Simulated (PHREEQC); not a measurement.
**Spent oxide etchant (model solution)**

A solution holds 0.029 mol NH4HF2, 0.0044 mol (NH4)2SiF6, 0.05 mol H3PO4 and 0.011 mol H2SO4 per kg of water, at 25 °C. It is in equilibrium with CO2 at log p = -2 (atm). Otherwise closed; pH follows from the charge balance.

Model: ion-association model, wateq4f.dat, run in PHREEQC.

Each row changes one thing in this solution. Precipitation was switched off in this run.

```json
[
 {"case": "as made", "pH": "1.93", "ionic strength (mol/kgw)": "0.0609", "HF (mol/kgw)": "0.0437", "H2F2 (mol/kgw)": "0.00504", "F- (mol/kgw)": "0.00315", "HF2- (mol/kgw)": "0.000536", "SI of Quartz (SiO2)": "-5.60"},
 {"case": "NH4HF2 from 0.029 to 0.29 mol/kgw", "pH": "2.95", "ionic strength (mol/kgw)": "0.305", "HF (mol/kgw)": "0.148", "H2F2 (mol/kgw)": "0.0612", "F- (mol/kgw)": "0.140", "HF2- (mol/kgw)": "0.0850", "SI of Quartz (SiO2)": "-11.20"},
 {"case": "temperature from 25 to 45 °C", "pH": "2.00", "ionic strength (mol/kgw)": "0.0585", "HF (mol/kgw)": "0.0482", "H2F2 (mol/kgw)": "0.00291", "F- (mol/kgw)": "0.00280", "HF2- (mol/kgw)": "0.000585", "SI of Quartz (SiO2)": "-4.55"},
 {"case": "H2SO4 left out", "pH": "2.23", "ionic strength (mol/kgw)": "0.0491", "HF (mol/kgw)": "0.0413", "H2F2 (mol/kgw)": "0.00450", "F- (mol/kgw)": "0.00580", "HF2- (mol/kgw)": "0.000931", "SI of Quartz (SiO2)": "-6.02"},
 {"case": "H3PO4 left out", "pH": "2.52", "ionic strength (mol/kgw)": "0.0520", "HF (mol/kgw)": "0.0373", "H2F2 (mol/kgw)": "0.00367", "F- (mol/kgw)": "0.0103", "HF2- (mol/kgw)": "0.00150", "SI of Quartz (SiO2)": "-6.35"},
 {"case": "temperature from 25 to 90 °C", "pH": "2.16", "ionic strength (mol/kgw)": "0.0534", "HF (mol/kgw)": "0.0542", "H2F2 (mol/kgw)": "0.000576", "F- (mol/kgw)": "?", "HF2- (mol/kgw)": "0.000418", "SI of Quartz (SiO2)": "-1.92"},
 {"case": "0.00083 mol/kgw CO2 added", "pH": "1.93", "ionic strength (mol/kgw)": "0.0609", "HF (mol/kgw)": "0.0437", "H2F2 (mol/kgw)": "0.00504", "F- (mol/kgw)": "0.00315", "HF2- (mol/kgw)": "0.000536", "SI of Quartz (SiO2)": "-5.60"},
 {"case": "H2SO4 from 0.011 to 0.0121 mol/kgw", "pH": "1.91", "ionic strength (mol/kgw)": "?", "HF (mol/kgw)": "0.0438", "H2F2 (mol/kgw)": "0.00508", "F- (mol/kgw)": "0.00300", "HF2- (mol/kgw)": "0.000511", "SI of Quartz (SiO2)": "?"}
]
```

Problem. What belongs in the gaps?

Solution. 
- temperature from 25 to 90 °C, F- (mol/kgw): 0.00184
- H2SO4 from 0.011 to 0.0121 mol/kgw, ionic strength (mol/kgw): 0.0621
- H2SO4 from 0.011 to 0.0121 mol/kgw, SI of Quartz (SiO2): -5.56

wateq4f.dat counts part of the HF as a dimer, H2F2, which phreeqc.dat doesn't know; its constant is uncertain. H3PO4, which wateq4f.dat lacks, is added to it with the constant of phreeqc.dat. Away from 25 °C the constants follow the database's enthalpies or fits; those with neither stay at their 25 °C values. SiF6-2 is the database's only silicon fluoride.
